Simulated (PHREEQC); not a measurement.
Solution (25 °C): 0.0049 mol/kgw SrCl2, 0.24 mol/kgw Na2SO4 and 0.00086 mol/kgw H4SiO4. Closed to the air; pH follows from the charge balance.

Model: ion-association model, phreeqc.dat, run in PHREEQC.

**Question.** The ionic strength comes out as 0.584 mol/kgw. What activity coefficients do Na+, NaSO4-, SO4-2, Sr+2, H3SiO4- get?

**Answer.** Na+ 0.72, NaSO4- 0.68, SO4-2 0.19, Sr+2 0.25, H3SiO4- 0.64.

This is a speciation only: nothing precipitates in the calculation. Examples of supersaturated solids here: Celestite, Quartz (slow to form). Others may be too.
